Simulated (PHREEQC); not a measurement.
PHREEQC input (ion-association model, phreeqc.dat):

```
SOLUTION 1
  temp 35
  units mol/kgw
  pH 7 charge
  S(6) 0.078
  Na 0.0824
  B 0.0088
END
```

Output:

```
Initial solution 1.

-----------------------------Solution composition------------------------------

	Elements           Molality       Moles

	B                 8.800e-03   8.800e-03
	Na                8.240e-02   8.240e-02
	S(6)              7.800e-02   7.800e-02

----------------------------Description of solution----------------------------

                                       pH  =   1.594      Charge balance
                                       pe  =   4.000
    Specific Conductance (µS/cm,  35°C)  = 21267
                        Density (g/cm³)  =   1.00134
                               Volume (L)  =   1.00865
                        Activity of water  =   0.997
                 Ionic strength (mol/kgw)  =   1.412e-01
                       Mass of water (kg)  =   1.000e+00
                 Total alkalinity (eq/kg)  =  -7.360e-02
                       Temperature (°C)  =  35.00
                  Electrical balance (eq)  =  -1.991e-14
 Percent error, 100*(Cat-|An|)/(Cat+|An|)  =  -0.00
                               Iterations  =   9
                                  Total H  = 1.111124e+02
                                  Total O  = 5.584462e+01

----------------------------Distribution of species----------------------------

                                               Log       Log       Log    mole V
   Species          Molality    Activity  Molality  Activity     Gamma  cm³/mol

   H+              3.148e-02   2.546e-02    -1.502    -1.594    -0.092      0.00
   OH-             1.120e-12   8.185e-13   -11.951   -12.087    -0.136     -3.33
   H2O             5.551e+01   9.967e-01     1.744    -0.001     0.000     18.12
B             8.800e-03
   H3BO3           8.800e-03   9.091e-03    -2.056    -2.041     0.014     39.90
   H2BO3-          3.230e-10   2.451e-10    -9.491    -9.611    -0.120     (0)
H(0)          8.070e-15
   H2              4.035e-15   4.168e-15   -14.394   -14.380     0.014     28.60
Na            8.240e-02
   Na+             7.813e-02   5.954e-02    -1.107    -1.225    -0.118     -0.58
   NaSO4-          4.274e-03   3.266e-03    -2.369    -2.486    -0.117     16.56
   NaOH            4.718e-24   4.874e-24   -23.326   -23.312     0.014     (0)
O(0)          0.000e+00
   O2              0.000e+00   0.000e+00   -60.514   -60.500     0.014     31.10
S(6)          7.800e-02
   HSO4-           4.212e-02   3.196e-02    -1.376    -1.495    -0.120     41.16
   SO4-2           3.161e-02   1.029e-02    -1.500    -1.987    -0.487     16.91
   NaSO4-          4.274e-03   3.266e-03    -2.369    -2.486    -0.117     16.56

------------------------------Saturation indices-------------------------------

  Phase               SI** log IAP   log K(308 K,   1 atm)

  H2(g)           -11.26    -14.38   -3.12  H2
  H2O(g)           -1.26     -0.00    1.26  H2O
  O2(g)           -57.54    -60.50   -2.96  O2

**For a gas, SI = log10(fugacity). Fugacity = pressure * phi / 1 atm.
  For ideal gases, phi = 1.
```

No solid was allowed to form. Rows of some solids may be left out of the saturation table. The pe isn't typed and stays at its default of 4, so the indices of metals, sulfur and redox gases mean little. Solids whose constants lack an enthalpy keep their 25 °C log K in the table.
